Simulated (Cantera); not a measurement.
# Adiabatic ignition

An adiabatic, constant-pressure homogeneous reactor starts with 2.91 % C2H4, 20.3 % O2, 76.8 % N2, equivalence ratio 0.43, at 1550 K and 5.60 bar.

Model: GRI-Mech 3.0 (53 species, 325 reactions), integrated in Cantera. GRI-Mech 3.0 was tuned for natural gas; its chemistry of ethylene as a main component is partial and can be far from experiment.

```csv
t (s),T (K),x C2H4,x O2,x HCO,x CH3,x NO,x CO
5.00e-6,1551,0.0288,0.203,2.03e-6,8.22e-5,4.56e-12,0.000131
1.18e-5,2141,<1e-12,0.123,7.50e-8,1.02e-9,9.23e-6,0.0326
2.79e-5,2391,<1e-12,0.115,5.86e-9,<1e-12,9.07e-5,0.00873
6.60e-5,2478,<1e-12,0.115,6.75e-10,<1e-12,0.000226,0.00334
0.000156,2491,<1e-12,0.115,4.04e-10,<1e-12,0.000449,0.00246
0.000368,2490,<1e-12,0.114,3.98e-10,<1e-12,0.000947,0.00244
0.000871,2488,<1e-12,0.114,3.91e-10,<1e-12,0.00207,0.00242
0.00206,2484,<1e-12,0.113,3.76e-10,<1e-12,0.00442,0.00238
0.00486,2476,<1e-12,0.111,3.52e-10,<1e-12,0.00849,0.00231
0.0115,2468,<1e-12,0.108,3.26e-10,<1e-12,0.0130,0.00223
0.0271,2464,<1e-12,0.107,3.15e-10,<1e-12,0.0150,0.00219
0.0641,2464,<1e-12,0.107,3.15e-10,<1e-12,0.0152,0.00219
0.152,2464,<1e-12,0.107,3.15e-10,<1e-12,0.0152,0.00219
0.358,2464,<1e-12,0.107,3.15e-10,<1e-12,0.0152,0.00219
0.846,2464,<1e-12,0.107,3.15e-10,<1e-12,0.0152,0.00219
2.00,2464,<1e-12,0.107,3.15e-10,<1e-12,0.0152,0.00219
```
x: mole fraction; the columns are a selection and need not sum to one.

```yaml
time_of_steepest_temperature_rise: 8.47 µs
temperature at 2.00 s: 2464 K
equilibrium_temperature: 2464 K
x(C2H4) at 2.00 s: <1e-12 (gas-phase equilibrium <1e-12)
x(O2) at 2.00 s: 0.107 (gas-phase equilibrium 0.107)
x(HCO) at 2.00 s: 3.15e-10 (gas-phase equilibrium 3.15e-10)
```
